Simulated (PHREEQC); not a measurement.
Brine

A solution holds 0.54 mol/kgw Na2SO4, 0.063 mol/kgw SrCl2 and 0.19 mol/kgw NaCl, at 20 °C. Closed to the air; pH follows from the charge balance.

Model: Pitzer model, pitzer.dat, run in PHREEQC.

Precipitation was switched off in this run.

What activity of water, osmotic coefficient does the model give?

activity of water 0.972; osmotic coefficient 0.732.

The solution is supersaturated, for example in Celestite, so a real one may precipitate; this is no full list.
